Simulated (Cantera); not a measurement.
A perfectly stirred reactor is fed with C₂H₆ : O₂ : N₂ = 1 : 2.92 : 11 (molar parts), equivalence ratio 1.2, at 760 Torr; it is adiabatic with a 525 K inlet, and is followed from long to short residence time, starting on the burning branch (τ in s: 0.022, 0.0078, 0.0027, 0.00095, 0.00033, 0.00012, 4e-05, 1.4e-05, 4.9e-06).

Detailed kinetics in Cantera: GRI-Mech 3.0 (53 species, 325 reactions).

One state of this run: T (K) = 2162; x C₂H₆ = 1.31e-5; x O₂ = 0.00575; x NO = 0.000349; x HO₂ = 1.73e-6; x HCO = 2.75e-6; x C₂H₂ = 2.07e-5. x: mole fraction; the columns are a selection and need not sum to one.

Task: Which value of τ (s) does it belong to?
A. 0.022
B. 1.4e-5
C. 0.00095
D. 4.9e-6

Result: C, 0.00095
